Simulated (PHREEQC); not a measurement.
PHREEQC input (ion-association model, phreeqc.dat):

```
SOLUTION 1
  temp 25
  units mmol/kgw
  pH 7 charge
  Cl 0.88
  Pb 0.44
  N(5) 5.9
  Na 6.01
  S(6) 0.055
END
```

Output (species under 1e-10 mol/kgw left out):

```
Initial solution 1.

-----------------------------Solution composition------------------------------

	Elements           Molality       Moles

	Cl                8.800e-04   8.800e-04
	N(5)              5.900e-03   5.900e-03
	Na                6.010e-03   6.010e-03
	Pb                4.400e-04   4.400e-04
	S(6)              5.500e-05   5.500e-05

----------------------------Description of solution----------------------------

                                       pH  =   5.628      Charge balance
                                       pe  =   4.000
    Specific Conductance (µS/cm,  25°C)  = 796
                        Density (g/cm³)  =   0.99750
                               Volume (L)  =   1.00314
                        Activity of water  =   1.000
                 Ionic strength (mol/kgw)  =   7.292e-03
                       Mass of water (kg)  =   1.000e+00
                 Total alkalinity (eq/kg)  =   2.108e-17
                       Temperature (°C)  =  25.00
                  Electrical balance (eq)  =   5.579e-16
 Percent error, 100*(Cat-|An|)/(Cat+|An|)  =   0.00
                               Iterations  =   6
                                  Total H  = 1.110124e+02
                                  Total O  = 5.552414e+01

----------------------------Distribution of species----------------------------

                                               Log       Log       Log    mole V
   Species          Molality    Activity  Molality  Activity     Gamma  cm³/mol

   H+              2.549e-06   2.353e-06    -5.594    -5.628    -0.035      0.00
   OH-             4.711e-09   4.300e-09    -8.327    -8.367    -0.040     -4.05
   H2O             5.551e+01   9.998e-01     1.744    -0.000     0.000     18.07
Cl            8.800e-04
   Cl-             8.704e-04   7.949e-04    -3.060    -3.100    -0.039     18.13
   PbCl+           9.627e-06   8.800e-06    -5.016    -5.056    -0.039      7.99
   PbCl2           1.107e-08   1.109e-08    -7.956    -7.955     0.001     34.97
N(5)          5.900e-03
   NO3-            5.876e-03   5.357e-03    -2.231    -2.271    -0.040     29.54
   PbNO3+          2.411e-05   2.203e-05    -4.618    -4.657    -0.039     (0)
Na            6.010e-03
   Na+             6.009e-03   5.499e-03    -2.221    -2.260    -0.038     -1.40
   NaSO4-          1.028e-06   9.421e-07    -5.988    -6.026    -0.038     14.20
Pb            4.400e-04
   Pb+2            3.983e-04   2.781e-04    -3.400    -3.556    -0.156    -15.37
   PbNO3+          2.411e-05   2.203e-05    -4.618    -4.657    -0.039     (0)
   PbCl+           9.627e-06   8.800e-06    -5.016    -5.056    -0.039      7.99
   PbSO4           5.337e-06   5.346e-06    -5.273    -5.272     0.001     (0)
   PbOH+           2.520e-06   2.304e-06    -5.599    -5.638    -0.039     (0)
   Pb2OH+3         3.219e-08   1.434e-08    -7.492    -7.843    -0.351     (0)
   PbCl2           1.107e-08   1.109e-08    -7.956    -7.955     0.001     34.97
   Pb(SO4)2-2      1.373e-09   9.589e-10    -8.862    -9.018    -0.156     (0)
   Pb(OH)2         3.801e-10   3.808e-10    -9.420    -9.419     0.001     (0)
S(6)          5.500e-05
   SO4-2           4.862e-05   3.418e-05    -4.313    -4.466    -0.153     14.72
   PbSO4           5.337e-06   5.346e-06    -5.273    -5.272     0.001     (0)
   NaSO4-          1.028e-06   9.421e-07    -5.988    -6.026    -0.038     14.20
   HSO4-           8.555e-09   7.820e-09    -8.068    -8.107    -0.039     40.33
   Pb(SO4)2-2      1.373e-09   9.589e-10    -8.862    -9.018    -0.156     (0)

------------------------------Saturation indices-------------------------------

  Phase               SI** log IAP   log K(298 K,   1 atm)

  Anglesite        -0.23     -8.02   -7.79  PbSO4
  H2(g)           -19.31    -22.41   -3.10  H2
  H2O(g)           -1.50     -0.00    1.50  H2O
  Halite           -6.93     -5.36    1.57  NaCl
  O2(g)           -44.67    -47.57   -2.89  O2
  Pb(OH)2          -0.45      7.70    8.15  Pb(OH)2

**For a gas, SI = log10(fugacity). Fugacity = pressure * phi / 1 atm.
  For ideal gases, phi = 1.
```

No solid was allowed to form. Rows of some solids may be left out of the saturation table. The pe isn't typed and stays at its default of 4, so the indices of metals, sulfur and redox gases mean little.
